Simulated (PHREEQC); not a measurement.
Part of a PHREEQC output (ion-association model, phreeqc.dat) (species under 1e-09 mol/kgw left out):

```
Initial solution 1.

-----------------------------Solution composition------------------------------

	Elements           Molality       Moles

	Cl                3.800e-02   3.800e-02
	K                 3.800e-02   3.800e-02
	Mg                1.200e-02   1.200e-02
	S(6)              1.200e-02   1.200e-02

----------------------------Description of solution----------------------------

                                       pH  =   6.947      Charge balance
                                       pe  =   4.000
    Specific Conductance (µS/cm,  20°C)  = 5776
                        Density (g/cm³)  =   1.00148
                               Volume (L)  =   1.00280
                        Activity of water  =   0.998
                 Ionic strength (mol/kgw)  =   7.300e-02
                       Mass of water (kg)  =   1.000e+00
                 Total alkalinity (eq/kg)  =  -3.033e-16
                       Temperature (°C)  =  20.00
                  Electrical balance (eq)  =  -9.868e-11
 Percent error, 100*(Cat-|An|)/(Cat+|An|)  =  -0.00
                               Iterations  =   4
                                  Total H  = 1.110124e+02
                                  Total O  = 5.555422e+01

----------------------------Distribution of species----------------------------

                                               Log       Log       Log    mole V
   Species          Molality    Activity  Molality  Activity     Gamma  cm³/mol

   H+              1.346e-07   1.130e-07    -6.871    -6.947    -0.076      0.00
   OH-             7.689e-08   6.047e-08    -7.114    -7.218    -0.104     -4.04
   H2O             5.551e+01   9.984e-01     1.744    -0.001     0.000     18.05
Cl            3.800e-02
   Cl-             3.800e-02   3.003e-02    -1.420    -1.522    -0.102     18.12
K             3.800e-02
   K+              3.719e-02   2.932e-02    -1.430    -1.533    -0.103      9.03
   KSO4-           8.083e-04   6.533e-04    -3.092    -3.185    -0.092     34.18
Mg            1.200e-02
   Mg+2            9.154e-03   4.061e-03    -2.038    -2.391    -0.353    -21.06
   MgSO4           2.845e-03   2.894e-03    -2.546    -2.539     0.007      5.63
   MgOH+           1.005e-07   8.229e-08    -6.998    -7.085    -0.087     (0)
S(6)          1.200e-02
   SO4-2           8.346e-03   3.465e-03    -2.079    -2.460    -0.382     14.66
   MgSO4           2.845e-03   2.894e-03    -2.546    -2.539     0.007      5.63
   KSO4-           8.083e-04   6.533e-04    -3.092    -3.185    -0.092     34.18
   HSO4-           4.273e-08   3.422e-08    -7.369    -7.466    -0.097     40.12

------------------------------Saturation indices-------------------------------

  Phase               SI** log IAP   log K(293 K,   1 atm)

  H2(g)           -21.93    -25.02   -3.09  H2
  H2O(g)           -1.63     -0.00    1.63  H2O
  O2(g)           -41.12    -43.98   -2.85  O2
  Sylvite          -3.93     -3.06    0.87  KCl

**For a gas, SI = log10(fugacity). Fugacity = pressure * phi / 1 atm.
  For ideal gases, phi = 1.
```

Task: What share of the K does its main species hold, and what mean charge does dissolved K carry?

Result: K+ holds 98 % of the K; over all its species the charge per K is 0.96.

No solid was allowed to form. Rows of some solids may be left out of the saturation table. The pe isn't typed and stays at its default of 4, so the indices of metals, sulfur and redox gases mean little.
